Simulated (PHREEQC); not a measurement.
Model water analysis in mg/kgw, 25 °C, pH 7.97, pe -0.1:

| constituent | mg/kgw |
|---|---|
| Na | 107 |
| K | 94.8 |
| Ca | 188 |
| Mg | 634 |
| Cl | 736 |
| S(6) as SO4 | 1740 |
| Alkalinity as HCO3 | 684 |
| Fe(2) | 7.02 |
| Mn(2) | 2.92 |
| N(-3) as NH4 | 9.72 |
| Ba | 5.5 |
| B | 1.04 |

Valence states are taken as typed.

Equilibrium calculation in PHREEQC: ion-association model, phreeqc.dat.

This is a speciation only: nothing precipitates in the calculation.

Q: Order these Fe species by the share of Fe that they hold, largest first: FeSO4, Fe+2, FeOH+, FeHCO3+, FeCO3.

A: Fe+2 (49 %), FeHCO3+ (19 %), FeCO3 (16 %), FeSO4 (14 %), FeOH+ (0.77 %)

The pH is 7.97 and the ionic strength 0.0825 mol/kgw. The solution is supersaturated, for example in Barite, Siderite, so a real one may precipitate; this is no full list.
